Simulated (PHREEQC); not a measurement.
Part of a PHREEQC output (ion-association model, wateq4f.dat) (species under 1e-09 mol/kgw left out):

```
Initial solution 1.

-----------------------------Solution composition------------------------------

	Elements           Molality       Moles

	N(-3)             8.600e-03   8.600e-03
	P                 4.300e-03   4.300e-03

----------------------------Description of solution----------------------------

                                       pH  =   8.191      Charge balance
                                       pe  =   4.000
                        Activity of water  =   1.000
                 Ionic strength (mol/kgw)  =   1.227e-02
                       Mass of water (kg)  =   1.000e+00
                 Total alkalinity (eq/kg)  =   4.300e-03
                       Temperature (°C)  =  15.00
                  Electrical balance (eq)  =  -8.573e-12
 Percent error, 100*(Cat-|An|)/(Cat+|An|)  =  -0.00
                               Iterations  =   5
                                  Total H  = 1.110511e+02
                                  Total O  = 5.552342e+01

----------------------------Distribution of species----------------------------

                                               Log       Log       Log    mole V
   Species          Molality    Activity  Molality  Activity     Gamma  cm³/mol

   OH-             7.829e-07   6.988e-07    -6.106    -6.156    -0.049     (0)
   H+              7.102e-09   6.449e-09    -8.149    -8.191    -0.042      0.00
   H2O             5.551e+01   9.998e-01     1.744    -0.000     0.000     18.03
N(-3)         8.600e-03
   NH4+            8.285e-03   7.415e-03    -2.082    -2.130    -0.048     (0)
   NH3             3.152e-04   3.152e-04    -3.501    -3.501     0.000     (0)
P             4.300e-03
   HPO4-2          3.983e-03   2.582e-03    -2.400    -2.588    -0.188     (0)
   H2PO4-          3.164e-04   2.842e-04    -3.500    -3.546    -0.046     (0)
   PO4-3           3.892e-07   1.468e-07    -6.410    -6.833    -0.423     (0)

------------------------------Saturation indices-------------------------------

  Phase               SI** log IAP   log K(288 K,   1 atm)

  H2(g)           -24.38    -27.49   -3.11  H2
  H2O(g)           -1.78     -0.00    1.78  H2O
  NH3(g)           -5.48     -3.50    1.98  NH3
  O2(g)           -37.93    -40.75   -2.81  O2

**For a gas, SI = log10(fugacity). Fugacity = pressure * phi / 1 atm.
  For ideal gases, phi = 1.
```

Problem. What share of the P does its main species hold, and what mean charge does dissolved P carry?

Solution. HPO4-2 holds 93 % of the P; over all its species the charge per P is -1.93.

No solid was allowed to form. H3PO4, which wateq4f.dat lacks, is added to it with the constant of phreeqc.dat. Rows of some solids may be left out of the saturation table. The pe isn't typed and stays at its default of 4, so the indices of metals, sulfur and redox gases mean little. Solids whose constants lack an enthalpy keep their 25 °C log K in the table.
